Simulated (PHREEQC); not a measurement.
PHREEQC input (ion-association model, wateq4f.dat):

```
SOLUTION 1
  temp 25
  units mmol/kgw
  pH 7 charge
  Cl 2.4
  Cu(2) 1.2
  B 0.044
END
```

Output (species under 1e-08 mol/kgw left out):

```
Initial solution 1.

-----------------------------Solution composition------------------------------

	Elements           Molality       Moles

	B                 4.400e-05   4.400e-05
	Cl                2.400e-03   2.400e-03
	Cu(2)             1.200e-03   1.200e-03

----------------------------Description of solution----------------------------

                                       pH  =   5.248      Charge balance
                                       pe  =   4.000
                        Activity of water  =   1.000
                 Ionic strength (mol/kgw)  =   3.584e-03
                       Mass of water (kg)  =   1.000e+00
                 Total alkalinity (eq/kg)  =   4.218e-15
                       Temperature (°C)  =  25.00
                  Electrical balance (eq)  =   7.101e-15
 Percent error, 100*(Cat-|An|)/(Cat+|An|)  =   0.00
                               Iterations  =  10
                                  Total H  = 1.110126e+02
                                  Total O  = 5.550635e+01

----------------------------Distribution of species----------------------------

                                               Log       Log       Log    mole V
   Species          Molality    Activity  Molality  Activity     Gamma  cm³/mol

   H+              5.998e-06   5.651e-06    -5.222    -5.248    -0.026      0.00
   H2O             5.551e+01   9.999e-01     1.744    -0.000     0.000     18.07
B             4.400e-05
   H3BO3           4.400e-05   4.403e-05    -4.357    -4.356     0.000     (0)
Cl            2.400e-03
   Cl-             2.394e-03   2.242e-03    -2.621    -2.649    -0.029     (0)
   CuCl+           5.953e-06   5.577e-06    -5.225    -5.254    -0.028     (0)
Cu(2)         1.200e-03
   Cu+2            1.189e-03   9.243e-04    -2.925    -3.034    -0.109     (0)
   CuCl+           5.953e-06   5.577e-06    -5.225    -5.254    -0.028     (0)
   CuOH+           1.746e-06   1.636e-06    -5.758    -5.786    -0.028     (0)
   Cu2(OH)2+2      1.519e-06   1.171e-06    -5.819    -5.932    -0.113     (0)
   Cu(OH)2         6.042e-07   6.047e-07    -6.219    -6.218     0.000     (0)

------------------------------Saturation indices-------------------------------

  Phase               SI** log IAP   log K(298 K,   1 atm)

  Atacamite        -0.31      7.03    7.34  Cu2(OH)3Cl
  Cu(OH)2          -1.18      7.46    8.64  Cu(OH)2
  H2(g)           -18.50    -21.65   -3.15  H2
  H2O(g)           -1.51     -0.00    1.51  H2O
  Melanothallite  -12.06     -8.33    3.73  CuCl2
  O2(g)           -46.20    -49.09   -2.89  O2
  Tenorite         -0.16      7.46    7.62  CuO

**For a gas, SI = log10(fugacity). Fugacity = pressure * phi / 1 atm.
  For ideal gases, phi = 1.
```

No solid was allowed to form. Species that the database lacks are ignored. Rows of some solids may be left out of the saturation table. The pe isn't typed and stays at its default of 4, so the indices of metals, sulfur and redox gases mean little.
